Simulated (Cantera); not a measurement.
Mixture: C₂H₄ : O₂ : N₂ = 1 : 3 : 20.4 (molar parts), at 7500 Torr, adiabatic and at constant pressure. Ignition delay is the time to a rise of 400 K.

Computed with Cantera and GRI-Mech 3.0 (53 species, 325 reactions). GRI-Mech 3.0 was tuned for natural gas; its chemistry of ethylene as a main component is partial and can be far from experiment.

Question: What does this change do: pressure from 7500 Torr to 3450 Torr?

Answer: 
```tsv
quantity	before	after
delay at 1050 K	51.6 ms	67.0 ms
delay at 1200 K	1.24 ms	0.926 ms
delay at 1350 K	42.9 µs	40.6 µs
delay at 1500 K	7.69 µs	13.0 µs
apparent activation energy between 1425 and 1575 K	130 kJ/mol	100 kJ/mol
```
